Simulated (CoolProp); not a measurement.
A single-stage vapour-compression cycle with the fluid: evaporating at 243.15 K (dew point), condensing at 285.15 K (bubble point), superheat 5 K, subcooling 8 K, compressor efficiency 0.85, no pressure losses. The same conditions are run with several fluids, on thermodynamics alone (safety and materials aside).

Computed with CoolProp (reference Helmholtz-energy equation of state of each fluid (cis-2-butene: Lemmon 2005; fluoroethane (R161): Wu 2012; CHF3 (R23): Penoncello 2003; R143a: Lemmon and Jacobsen 2000; chlorine: Thol 2021; R115: Lemmon 2016)).

| fluid | cooling COP | pressure ratio | discharge temperature (K) | refrigerating effect (kJ/kg) | volumetric capacity (kJ/m³) |
|---|---|---|---|---|---|
| cis-2-butene | 4.50 | 6.07 | 312.5 | 380 | 238 |
| fluoroethane (R161) | [?] | 4.50 | 323.0 | 352 | [?] |
| CHF3 (R23) | [?] | 3.39 | 320.8 | 139 | [?] |
| R143a | 4.26 | 4.12 | 304.1 | 170 | 1600 |
| chlorine | 4.24 | 4.46 | [?] | 255 | 1080 |
| R115 | 4.19 | 4.21 | 288.7 | 91.4 | 1090 |

What belongs in the gaps?


- fluoroethane (R161), cooling COP: 4.36
- fluoroethane (R161), volumetric capacity (kJ/m³): 1210
- CHF3 (R23), cooling COP: 3.66
- CHF3 (R23), volumetric capacity (kJ/m³): 5710
- chlorine, discharge temperature (K): 376.9
